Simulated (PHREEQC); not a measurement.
PHREEQC input (ion-association model, phreeqc.dat):

```
SOLUTION 1
  temp 25
  units mmol/kgw
  pH 7 charge
  N(-3) 6.8
  C(4) 0.165
END
```

Output (species under 1e-12 mol/kgw left out):

```
Initial solution 1.

-----------------------------Solution composition------------------------------

	Elements           Molality       Moles

	C(4)              1.650e-04   1.650e-04
	N(-3)             6.800e-03   6.800e-03

----------------------------Description of solution----------------------------

                                       pH  =  10.363      Charge balance
                                       pe  =   4.000
    Specific Conductance (µS/cm,  25°C)  = 98
                        Density (g/cm³)  =   0.99701
                               Volume (L)  =   1.00313
                        Activity of water  =   1.000
                 Ionic strength (mol/kgw)  =   5.828e-04
                       Mass of water (kg)  =   1.000e+00
                 Total alkalinity (eq/kg)  =   6.800e-03
                       Total CO2 (mol/kg)  =   1.650e-04
                       Temperature (°C)  =  25.00
                  Electrical balance (eq)  =  -1.599e-18
 Percent error, 100*(Cat-|An|)/(Cat+|An|)  =  -0.00
                               Iterations  =   8
                                  Total H  = 1.110336e+02
                                  Total O  = 5.550695e+01

----------------------------Distribution of species----------------------------

                                               Log       Log       Log    mole V
   Species          Molality    Activity  Molality  Activity     Gamma  cm³/mol

   OH-             2.397e-04   2.332e-04    -3.620    -3.632    -0.012     -4.11
   H+              4.456e-11   4.339e-11   -10.351   -10.363    -0.011      0.00
   H2O             5.551e+01   9.999e-01     1.744    -0.000     0.000     18.07
C(4)          1.650e-04
   CO3-2           8.905e-05   7.987e-05    -4.050    -4.098    -0.047     -5.30
   HCO3-           7.594e-05   7.391e-05    -4.120    -4.131    -0.012     24.68
   CO2             7.210e-09   7.211e-09    -8.142    -8.142     0.000     34.43
N(-3)         6.800e-03
   NH3             6.306e-03   6.307e-03    -2.200    -2.200     0.000     24.42
   NH4+            4.938e-04   4.803e-04    -3.306    -3.319    -0.012     17.96

------------------------------Saturation indices-------------------------------

  Phase               SI** log IAP   log K(298 K,   1 atm)

  CO2(g)           -6.67     -8.14   -1.47  CO2
  H2(g)           -28.77    -31.88   -3.10  H2
  H2O(g)           -1.50     -0.00    1.50  H2O
  NH3(g)           -4.00     -2.20    1.80  NH3
  O2(g)           -25.74    -28.63   -2.89  O2

**For a gas, SI = log10(fugacity). Fugacity = pressure * phi / 1 atm.
  For ideal gases, phi = 1.
```

Precipitation was switched off in this run. Species that the database lacks are ignored. Rows of some solids may be left out of the saturation table. The pe isn't typed and stays at its default of 4, so the indices of metals, sulfur and redox gases mean little.
